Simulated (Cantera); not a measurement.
An adiabatic, constant-volume homogeneous reactor starts with CH4 : O2 : N2 = 1 : 1.33 : 9.2 (molar parts), equivalence ratio 1.5, at 1225 K and 13.0 bar. Integrator tolerance rtol = 1e-08.

Model: GRI-Mech 3.0 (53 species, 325 reactions), integrated in Cantera. The pressure lies above the range GRI-Mech 3.0 was tuned for (to about 10 atm).

**Question.** What does this change do: constant pressure in place of constant volume?

**Answer.** 
```tsv
quantity	before	after
time of steepest temperature rise	5.43 ms	5.76 ms
temperature at 2.00 s	2475 K	2202 K
equilibrium temperature	2475 K	2202 K
x(CH4) at 2.00 s	1.81e-10 (gas-phase equilibrium 2.02e-10)	1.58e-10 (gas-phase equilibrium 1.76e-10)
x(O2) at 2.00 s	5.21e-6 (gas-phase equilibrium 5.21e-6)	4.87e-7 (gas-phase equilibrium 4.87e-7)
x(C2H2) at 2.00 s	<1e-12 (gas-phase equilibrium <1e-12)	<1e-12 (gas-phase equilibrium <1e-12)
x(CH3) at 2.00 s	6.26e-11 (gas-phase equilibrium 6.98e-11)	2.10e-11 (gas-phase equilibrium 2.35e-11)
x(H2O2) at 2.00 s	9.10e-9 (gas-phase equilibrium 9.10e-9)	9.62e-10 (gas-phase equilibrium 9.62e-10)
x(CH2O) at 2.00 s	3.32e-8 (gas-phase equilibrium 3.32e-8)	1.57e-8 (gas-phase equilibrium 1.57e-8)
```

**Question.** What does this change do: pressure from 13.0 bar to 5.00 bar?

**Answer.** 
```
quantity                                                              before                                      after
---------------------------------  -----------------------------------------  -----------------------------------------
time of steepest temperature rise                                    5.43 ms                                    15.5 ms
temperature at 2.00 s                                                 2475 K                                     2468 K
equilibrium temperature                                               2475 K                                     2468 K
x(CH4) at 2.00 s                   1.81e-10 (gas-phase equilibrium 2.02e-10)  2.71e-11 (gas-phase equilibrium 3.05e-11)
x(O2) at 2.00 s                      5.21e-6 (gas-phase equilibrium 5.21e-6)    1.26e-5 (gas-phase equilibrium 1.26e-5)
x(C2H2) at 2.00 s                      <1e-12 (gas-phase equilibrium <1e-12)      <1e-12 (gas-phase equilibrium <1e-12)
x(CH3) at 2.00 s                   6.26e-11 (gas-phase equilibrium 6.98e-11)  1.47e-11 (gas-phase equilibrium 1.66e-11)
x(H2O2) at 2.00 s                    9.10e-9 (gas-phase equilibrium 9.10e-9)    8.62e-9 (gas-phase equilibrium 8.62e-9)
x(CH2O) at 2.00 s                    3.32e-8 (gas-phase equilibrium 3.32e-8)    1.27e-8 (gas-phase equilibrium 1.27e-8)
```
